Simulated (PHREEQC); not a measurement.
0.52 mol of Pyrite (FeS2) reacts with 1 kg of water holding 0.0002 mol Na2CO3 at 25 °C by the database's rate law, with log area 0.2 (m² per mol), exponents 0.67, 0.5 (O2) and -0.11 (H+). O2 is buffered at 0.21 atm. No CO2 enters from the air. Nothing may precipitate in this run.

All values are PHREEQC results (ion-association model, phreeqc.dat), not measurements.

```tsv
time (s)	pH	dissolved Fe (mol/kgw)	dissolved S (mol/kgw)
50000	8.31	4.80e-5	9.61e-5
100000	6.74	7.53e-5	0.000151
150000	?	9.77e-5	0.000195
200000	?	0.000118	0.000235
250000	5.01	0.000135	0.000269
300000	4.48	0.000149	0.000298
350000	?	0.000162	0.000324
400000	?	0.000175	0.000349
450000	4.00	0.000187	0.000373
500000	?	0.000198	0.000397
550000	3.85	0.000210	0.000420
600000	?	0.000221	0.000443
650000	3.75	0.000233	0.000465
700000	3.71	0.000244	0.000488
750000	3.67	0.000255	0.000510
800000	3.64	0.000266	0.000532
```

Question: Complete the blanks.

Answer: 
- 150000, pH: 6.25
- 200000, pH: 5.76
- 350000, pH: 4.24
- 400000, pH: 4.10
- 500000, pH: 3.92
- 600000, pH: 3.80

Along this series the solution becomes supersaturated in solids that the run did not let form, among them Goethite.
